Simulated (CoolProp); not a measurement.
The fluid at 293.15 K and 0.0746 MPa (gas) is heated at constant pressure to 388.1 K. The same conditions are run with several fluids, on thermodynamics alone (safety and materials aside).

Values from CoolProp's reference Helmholtz-energy equation of state of each fluid (R1224YDZ: Akasaka 2023; R236EA: Rui 2013; cis-2-butene: Lemmon 2005; CF3OCH3 (HFE-143m): Akasaka 2012; C3F8 (R218): Lemmon 2006).

**Question.** Rank R1224YDZ, R236EA, cis-2-butene, CF3OCH3 (HFE-143m), C3F8 (R218) by heat (kJ/kg), highest first.

**Answer.** cis-2-butene (154), CF3OCH3 (HFE-143m) (94.8), R236EA (87.4), C3F8 (R218) (81.0), R1224YDZ (80.1)

```tsv
fluid	final density (kg/m³)
R1224YDZ	3.47
R236EA	3.55
cis-2-butene	1.31
CF3OCH3 (HFE-143m)	2.33
C3F8 (R218)	4.37
```
